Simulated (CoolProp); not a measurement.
R1234ze(E) at 293.15 K and 0.305 MPa flows at 10 m/s in a round tube of 10 mm bore and 45 µm roughness, fully developed (64/Re and Nu = 3.66 if laminar; Colebrook and Gnielinski if turbulent). Each further row changes one setting.

Values from CoolProp's reference Helmholtz-energy equation of state, Thol 2016.

```tsv
case	Reynolds number	Darcy friction factor	pressure drop (Pa/m)	heat-transfer coefficient (W/(m² K))	mass flow (kg/h)
as stated	___	0.0302	2340	___	43.8
velocity 20 m/s	255000	0.0298	9250	1160	87.7
diameter 20 mm	255000	___	962	___	175
```

What belongs in the gaps?


- as stated, Reynolds number: 127000
- as stated, heat-transfer coefficient (W/(m² K)): 583
- diameter 20 mm, Darcy friction factor: 0.0248
- diameter 20 mm, heat-transfer coefficient (W/(m² K)): 477

Viscosity comes from a separate model (Bell 2016), an estimate that may be off by 10 % or more. Thermal conductivity comes from a separate model (Perkins 2011).
